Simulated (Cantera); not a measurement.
Charge: 1 mol Fe, 0.16 mol NH3, 67 mol CO, at 1023.15 K and 13300 Pa.

Cantera equilibrium calculation (NASA polynomials, part measured and part estimated; ideal gas, pure solids and liquids). Candidate condensed phases: C, C6H6, C7H8, C8H18, Fe, Fe(CO)5, FeO, Fe(OH)2, Fe(OH)3, Fe2O3, Fe3O4, H2O; 140 gas species. Condensed phases not in the tables: cementite and carbon dissolved in iron. The numbers say what is thermodynamically allowed, not how fast it happens.

Base state: CO 0.952, CO2 0.0431, H2 0.00359, N2 0.00124, H2O 0.000125 (mole fractions); condensed: C(graphite) + Fe(α).

Problem. What changes in the equilibrium state with this change: pressure from 13300 Pa to 1330 Pa?

Solution. 
| species | before | after |
|---|---|---|
| CO | 0.952 | 0.991 |
| CO2 | 0.0431 | 0.00467 |
| H2 | 0.00359 | 0.00357 |
| H2O | 0.000125 | 1.29e-5 |
| N2 | 0.00124 | 0.00119 |
| C(graphite), mol | 2.79 | 0.314 |
| Fe(α), mol | 1.00 | 1.00 |

Problem. What changes in the equilibrium state with this change: NH3 from 0.16 to 4.8 mol?

Solution. 
```json
[
 {"species": "CO", "before": "0.952", "after": "0.837"},
 {"species": "H2", "before": "0.00359", "after": "0.0944"},
 {"species": "CO2", "before": "0.0431", "after": "0.0333"},
 {"species": "N2", "before": "0.00124", "after": "0.0325"},
 {"species": "CH4", "before": "1.29e-7", "after": "8.89e-5"},
 {"species": "H2O", "before": "0.000125", "after": "0.00287"},
 {"species": "C(graphite), mol", "before": "2.79", "after": "2.67"},
 {"species": "Fe(α), mol", "before": "1.00", "after": "1.00"}
]
```

Problem. What changes in the equilibrium state with this change: NH3 from 0.16 to 1.4 mol?

Solution. 
```
species             before    after
----------------  --------  -------
CO                   0.952    0.918
CO2                 0.0431   0.0401
H2                 0.00359   0.0303
N2                 0.00124   0.0104
H2O               0.000125  0.00101
C(graphite), mol      2.79     2.75
Fe(α), mol            1.00     1.00
```
